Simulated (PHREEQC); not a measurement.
Part of a PHREEQC output (ion-association model, wateq4f.dat) (species under 1e-09 mol/kgw left out):

```
Initial solution 1.

-----------------------------Solution composition------------------------------

	Elements           Molality       Moles

	F                 1.900e-01   1.900e-01

----------------------------Description of solution----------------------------

                                       pH  =   1.984      Charge balance
                                       pe  =   4.000
                        Activity of water  =   0.997
                 Ionic strength (mol/kgw)  =   1.141e-02
                       Mass of water (kg)  =   1.000e+00
                 Total alkalinity (eq/kg)  =  -1.900e-01
                       Temperature (°C)  =  25.00
                  Electrical balance (eq)  =  -4.614e-12
 Percent error, 100*(Cat-|An|)/(Cat+|An|)  =  -0.00
                               Iterations  =   9
                                  Total H  = 1.112024e+02
                                  Total O  = 5.550622e+01

----------------------------Distribution of species----------------------------

                                               Log       Log       Log    mole V
   Species          Molality    Activity  Molality  Activity     Gamma  cm³/mol

   H+              1.141e-02   1.037e-02    -1.943    -1.984    -0.041      0.00
   H2O             5.551e+01   9.972e-01     1.744    -0.001     0.000     18.07
F             1.900e-01
   HF              1.109e-01   1.112e-01    -0.955    -0.954     0.001     (0)
   H2F2            3.214e-02   3.222e-02    -1.493    -1.492     0.001     (0)
   F-              7.995e-03   7.150e-03    -2.097    -2.146    -0.049     (0)
   HF2-            3.411e-03   3.051e-03    -2.467    -2.516    -0.049     (0)

------------------------------Saturation indices-------------------------------

  Phase               SI** log IAP   log K(298 K,   1 atm)

  H2(g)           -11.97    -15.12   -3.15  H2
  H2O(g)           -1.51     -0.00    1.51  H2O
  O2(g)           -59.25    -62.15   -2.89  O2

**For a gas, SI = log10(fugacity). Fugacity = pressure * phi / 1 atm.
  For ideal gases, phi = 1.
```

**Question.** What share of the F does its main species hold, and what mean charge does dissolved F carry?

**Answer.** HF holds 58 % of the F; over all its species the charge per F is -0.06.

Precipitation was switched off in this run. Complexes and solids missing from the database can't appear. wateq4f.dat counts part of the HF as a dimer, H2F2, which phreeqc.dat doesn't know; its constant is uncertain. Rows of some solids may be left out of the saturation table. The pe isn't typed and stays at its default of 4, so the indices of metals, sulfur and redox gases mean little.
